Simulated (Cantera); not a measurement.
An isothermal, constant-pressure homogeneous reactor starts with C2H4 : O2 : N2 = 0.02 : 0.047 : 1 (molar parts), at 1200 K and 6.02 atm.

Computed with Cantera and GRI-Mech 3.0 (53 species, 325 reactions). GRI-Mech 3.0 was tuned for natural gas; its chemistry of ethylene as a main component is partial and can be far from experiment. The temperature is held fixed by assumption; the heat of reaction is taken as removed at once.

x: mole fraction; the columns are a selection and need not sum to one.

```tsv
t (s)	x C2H4	x O2	x C2H6	x NO	x O
3.00e-6	0.0187	0.0440	<1e-12	<1e-12	<1e-12
1.01e-5	0.0187	0.0440	<1e-12	<1e-12	<1e-12
3.39e-5	0.0187	0.0440	<1e-12	<1e-12	<1e-12
0.000114	0.0187	0.0440	<1e-12	<1e-12	<1e-12
0.000382	0.0187	0.0440	<1e-12	<1e-12	1.63e-12
0.00128	0.0187	0.0440	…	<1e-12	2.03e-8
0.00431	0.000106	0.00590	…	3.91e-9	1.70e-6
0.0145	3.25e-7	0.000351	…	1.57e-8	1.48e-7
0.0487	5.17e-7	5.96e-5	…	1.33e-8	3.52e-9
0.164	4.50e-7	1.40e-5	…	9.40e-9	1.99e-10
0.549	3.81e-7	3.48e-6	…	6.19e-9	1.31e-11
1.85	3.58e-7	8.60e-7	…	3.90e-9	<1e-12
6.20	3.60e-7	1.66e-7	1.27e-9	2.20e-9	<1e-12
20.8	3.81e-7	6.09e-9	1.21e-9	6.88e-10	<1e-12
70.0	4.07e-7	<1e-12	…	1.27e-11	<1e-12
```

### Question
Some entries are withheld; supply them.

### Answer

- 0.00128, x C2H6: 4.06e-8
- 0.00431, x C2H6: 9.70e-6
- 0.0145, x C2H6: 1.28e-7
- 0.0487, x C2H6: 6.49e-8
- 0.164, x C2H6: 2.07e-8
- 0.549, x C2H6: 6.13e-9
- 1.85, x C2H6: 2.28e-9
- 70.0, x C2H6: 1.63e-9
